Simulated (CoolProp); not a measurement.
R1234yf at 293.15 K and 0.166 MPa is compressed adiabatically to 0.941 MPa with isentropic efficiency 0.9. Each further row changes one setting.

Values from CoolProp's reference Helmholtz-energy equation of state, Lemmon 2022.

| case | work (kJ/kg) | final temperature (K) | final density (kg/m³) |
|---|---|---|---|
| as stated | 41.0 | 346.7 | 42.9 |
| efficiency 1 | 36.9 | 342.9 | 43.7 |
| efficiency 0.65 | 56.8 | 361.3 | 40.3 |
